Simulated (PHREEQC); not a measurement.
0.12 g of hydrous ferric oxide (600 m²/g; 0.2 weak and 0.005 strong sites per Fe, Dzombak-Morel constants, diffuse double layer) in 1 kg of water with 0.3 mol/kgw of an inert sodium salt and 3.1e-06 mol/kgw NaAsO2 and 9.1e-05 mol/kgw MnCl2, at 25 °C; the pH is set by adding NaOH or the inert anion's acid. The system is closed to oxygen. The system is closed to CO2. No solid was allowed to form.

All values are PHREEQC results (ion-association model, wateq4f.dat), not measurements.

```tsv
pH	As sorbed (%)	Mn sorbed (%)	surface charge σ (C/m²)	surface potential ψ (mV)
4	80.9	0.0	0.346	123
4.67	92.9	0.0	0.301	116
5.33	96.4	0.1	0.229	102
6	97.6	___	0.154	83
6.67	98.1	6.3	___	60
7.33	98.2	___	0.049	36
8	97.7	47.5	0.024	19
8.67	___	82.6	0.005	4
9.33	___	96.9	-0.021	-16
10	56.2	99.5	-0.054	___
10.67	13.7	99.9	-0.089	-58
11.33	1.8	99.9	-0.113	-68
12	1.0	99.6	-0.124	-72
```

Task: Fill in the missing entries.

Result: 
- 6, Mn sorbed (%): 1.4
- 6.67, surface charge σ (C/m²): 0.093
- 7.33, Mn sorbed (%): 15.1
- 8.67, As sorbed (%): 95.7
- 9.33, As sorbed (%): 87.3
- 10, surface potential ψ (mV): -39

Along this series the solution becomes supersaturated in solids that the run did not let form, among them Pyrochroite.
